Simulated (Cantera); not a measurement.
Predominance diagram of Cu at 802 °C against the partial pressures of O₂ and H₂O (log10, bar). Cantera with NASA thermochemical tables; ideal gases at 1 bar, condensed phases pure. Candidates: Cu(s), CuO(s), Cu(OH)₂(s), Cu₂O(s). Only these pure phases compete in this equilibrium. 

### Question
Which phase is stable at these pairs, and which metal-bearing vapour leads over it? (0, -7.4); (-5.6, -17.9); (-24.3, -15.8); (-13.1, -9.5); (-1.9, -20); (-24.3, -11.6); (-16.8, -1.1)

### Answer
| log p(O₂) | log p(H₂O) | phase | chief vapour | log p (bar) |
|---|---|---|---|---|
| 0 | -7.4 | CuO(s) | Cu | -12.5 |
| -5.6 | -17.9 | Cu₂O(s) | Cu | -10.4 |
| -24.3 | -15.8 | Cu(s) | Cu | -9.6 |
| -13.1 | -9.5 | Cu(s) | Cu | -9.6 |
| -1.9 | -20 | CuO(s) | Cu | -11.6 |
| -24.3 | -11.6 | Cu(s) | Cu | -9.6 |
| -16.8 | -1.1 | Cu(s) | Cu | -9.6 |
